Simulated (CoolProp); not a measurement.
The fluid at 296.9 K and 1.94 MPa is throttled through a valve to 0.732 MPa with no heat exchange. The same conditions are run with several fluids, on thermodynamics alone (safety and materials aside).

The numbers come from the reference Helmholtz-energy equation of state of each fluid (methanol: de Reuck 1993; CF3OCH3 (HFE-143m): Akasaka 2012; R114: Platzer 1990; dimethyl ether: Wu 2011; n-hexane: Thol 2019) in CoolProp. The equations of Platzer and Polt are older, rougher fits.

| fluid | temperature change (K) | final density (kg/m³) |
|---|---|---|
| methanol | +0.4 | 788 |
| CF3OCH3 (HFE-143m) | +0.1 | 1100 |
| R114 | +0.3 | 1460 |
| dimethyl ether | +0.2 | 663 |
| n-hexane | +0.5 | 656 |
